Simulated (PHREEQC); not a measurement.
## Acid mine or pickling water: an equilibrium model

Model water analysis in mg/L, 65 °C, pH 3.7, pe 10.9:

```tsv
constituent	mg/L
Na	447
K	54
Ca	626
Mg	55.3
Cl	270
S(6) as SO4	2270
Al	1.18
Pb	42.1
Ba	2.75
Cu(2)	1.67
Cd	19.9
```

Valence states are taken as typed.

All values are PHREEQC results (ion-association model, wateq4f.dat), not measurements.

Precipitation was switched off in this run.

### Question
Predict the ionic strength, charge-balance error.

### Answer
ionic strength 0.0651 mol/kgw; charge-balance error 4.2 %.

### Question
In which forms is Ca present?

### Answer
Ca+2 60 %, CaSO4 40 % of the Ca.

Saturation is exceeded, for instance for Barite, Anglesite; the values hold only as long as no solid forms. Complexes and solids missing from the database can't appear. Away from 25 °C the constants follow the database's enthalpies or fits; those with neither stay at their 25 °C values.
